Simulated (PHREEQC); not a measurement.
PHREEQC input (Pitzer model, pitzer.dat):

```
SOLUTION 1
  temp 25
  pressure 100
  units mol/kgw
  pH 7 charge
  Br 1.046
  Li 0.86
  S(6) 0.08
  Mg 0.08
  K 0.186
END
```

Output (species under 1e-12 mol/kgw left out):

```
Initial solution 1.

-----------------------------Solution composition------------------------------

	Elements           Molality       Moles

	Br                1.046e+00   1.046e+00
	K                 1.860e-01   1.860e-01
	Li                8.600e-01   8.600e-01
	Mg                8.000e-02   8.000e-02
	S(6)              8.000e-02   8.000e-02

----------------------------Description of solution----------------------------

                                       pH  =   6.616      Charge balance
                                       pe  =   4.000
    Specific Conductance (µS/cm,  25°C)  = 81921
                        Density (g/cm³)  =   1.07705
                               Volume (L)  =   1.02730
                        Activity of water  =   0.960
                 Ionic strength (mol/kgw)  =   1.366e+00
                       Mass of water (kg)  =   1.000e+00
                 Total alkalinity (eq/kg)  =   4.107e-15
                       Temperature (°C)  =  25.00
                           Pressure (atm)  = 100.00
                  Electrical balance (eq)  =  -4.684e-11
 Percent error, 100*(Cat-|An|)/(Cat+|An|)  =  -0.00
                               Iterations  =   9
                         Gamma iterations  =   4
                      Osmotic coefficient  =   1.00519
                         Density of water  =   1.00148
                                  Total H  = 1.110124e+02
                                  Total O  = 5.582622e+01

----------------------------Distribution of species----------------------------

                                                    MacInnes  MacInnes
                                MacInnes       Log       Log       Log    mole V
   Species          Molality    Activity  Molality  Activity     Gamma  cm³/mol

   H+              2.290e-07   2.424e-07    -6.640    -6.616     0.025      0.00
   OH-             1.254e-07   4.333e-08    -6.902    -7.363    -0.461     -1.21
   H2O             5.551e+01   9.600e-01     1.744    -0.018     0.000     17.99
Br            1.046e+00
   Br-             1.046e+00   6.406e-01     0.020    -0.193    -0.213     25.69
K             1.860e-01
   K+              1.860e-01   1.370e-01    -0.730    -0.863    -0.133     10.34
Li            8.600e-01
   Li+             8.600e-01   8.631e-01    -0.066    -0.064     0.002     -0.21
Mg            8.000e-02
   Mg+2            8.000e-02   2.988e-02    -1.097    -1.525    -0.428    -19.20
   MgOH+           3.242e-07   1.828e-07    -6.489    -6.738    -0.249     (0)
S(6)          8.000e-02
   SO4-2           8.000e-02   4.100e-03    -1.097    -2.387    -1.290     21.23
   HSO4-           2.207e-07   8.740e-08    -6.656    -7.059    -0.402     40.99

------------------------------Saturation indices-------------------------------

  Phase               SI** log IAP   log K(298 K, 100 atm)

  Arcanite         -2.28     -4.11   -1.84  K2SO4
  Brucite          -5.45    -16.25  -10.80  Mg(OH)2
  Epsomite         -2.22     -4.04   -1.81  MgSO4:7H2O
  H2O(g)           -1.49     -0.02    1.47  H2O
  Hexahydrite      -2.49     -4.02   -1.53  MgSO4:6H2O
  Kieserite        -3.72     -3.93   -0.21  MgSO4:H2O
  Leonhardite      -2.97     -3.98   -1.02  MgSO4:4H2O
  Leonite          -3.91     -8.10   -4.18  K2Mg(SO4)2:4H2O
  Misenite        -52.10    -63.31  -11.21  K8H6(SO4)7
  Pentahydrite     -2.55     -4.00   -1.45  MgSO4:5H2O
  Schoenite        -3.54     -8.13   -4.59  K2Mg(SO4)2:6H2O

**For a gas, SI = log10(fugacity). Fugacity = pressure * phi / 1 atm.
  For ideal gases, phi = 1.
```

Precipitation was switched off in this run. Under pressure, the constants of complexes without a molar volume in the database are unreliable. Rows of some solids may be left out of the saturation table. The pe isn't typed and stays at its default of 4, so the indices of metals, sulfur and redox gases mean little. Solids without a molar volume get a wrong pressure term in the table.
